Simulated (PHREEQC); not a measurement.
PHREEQC input (Pitzer model, pitzer.dat):

```
SOLUTION 1
  temp 25
  pressure 10
  units mol/kgw
  pH 7 charge
  Br 2.5
  Li 2.5
  Cl 1.76
  Ca 0.12
  Mg 0.76
END
```

Output (species under 1e-10 mol/kgw left out):

```
Initial solution 1.

-----------------------------Solution composition------------------------------

	Elements           Molality       Moles

	Br                2.500e+00   2.500e+00
	Ca                1.200e-01   1.200e-01
	Cl                1.760e+00   1.760e+00
	Li                2.500e+00   2.500e+00
	Mg                7.600e-01   7.600e-01

----------------------------Description of solution----------------------------

                                       pH  =   5.188      Charge balance
                                       pe  =   4.000
    Specific Conductance (µS/cm,  25°C)  = 162187
                        Density (g/cm³)  =   1.19757
                               Volume (L)  =   1.08786
                        Activity of water  =   0.803
                 Ionic strength (mol/kgw)  =   5.140e+00
                       Mass of water (kg)  =   1.000e+00
                 Total alkalinity (eq/kg)  =   3.750e-16
                       Temperature (°C)  =  25.00
                           Pressure (atm)  = 10.00
                  Electrical balance (eq)  =   2.510e-13
 Percent error, 100*(Cat-|An|)/(Cat+|An|)  =   0.00
                               Iterations  =  11
                         Gamma iterations  =   5
                      Osmotic coefficient  =   1.59532
                         Density of water  =   0.99745
                                  Total H  = 1.110124e+02
                                  Total O  = 5.550622e+01

----------------------------Distribution of species----------------------------

                                                    MacInnes  MacInnes
                                MacInnes       Log       Log       Log    mole V
   Species          Molality    Activity  Molality  Activity     Gamma  cm³/mol

   H+              9.387e-07   6.492e-06    -6.027    -5.188     0.840      0.00
   OH-             1.968e-08   1.258e-09    -7.706    -8.900    -1.194      3.63
   H2O             5.551e+01   8.029e-01     1.744    -0.095     0.000     18.06
Br            2.500e+00
   Br-             2.500e+00   1.947e+00     0.398     0.289    -0.109     26.12
Ca            1.200e-01
   Ca+2            1.200e-01   4.555e-01    -0.921    -0.342     0.579    -14.55
Cl            1.760e+00
   Cl-             1.760e+00   1.048e+00     0.246     0.020    -0.225     19.96
Li            2.500e+00
   Li+             2.500e+00   1.143e+01     0.398     1.058     0.660      0.15
Mg            7.600e-01
   Mg+2            7.600e-01   4.983e+00    -0.119     0.698     0.817    -18.08
   MgOH+           9.191e-07   9.568e-07    -6.037    -6.019     0.017     (0)

------------------------------Saturation indices-------------------------------

  Phase               SI** log IAP   log K(298 K,  10 atm)

  Bischofite       -4.43      0.17    4.59  MgCl2:6H2O
  Brucite          -6.23    -17.10  -10.87  Mg(OH)2
  H2O(g)           -1.60     -0.10    1.50  H2O
  MgCl2_2H2O      -14.00      0.55   14.55  MgCl2:2H2O
  MgCl2_4H2O       -6.61      0.36    6.96  MgCl2:4H2O
  Portlandite     -12.95    -18.14   -5.19  Ca(OH)2

**For a gas, SI = log10(fugacity). Fugacity = pressure * phi / 1 atm.
  For ideal gases, phi = 1.
```

Precipitation was switched off in this run. Complexes and solids missing from the database can't appear. Rows of some solids may be left out of the saturation table. The pe isn't typed and stays at its default of 4, so the indices of metals, sulfur and redox gases mean little.
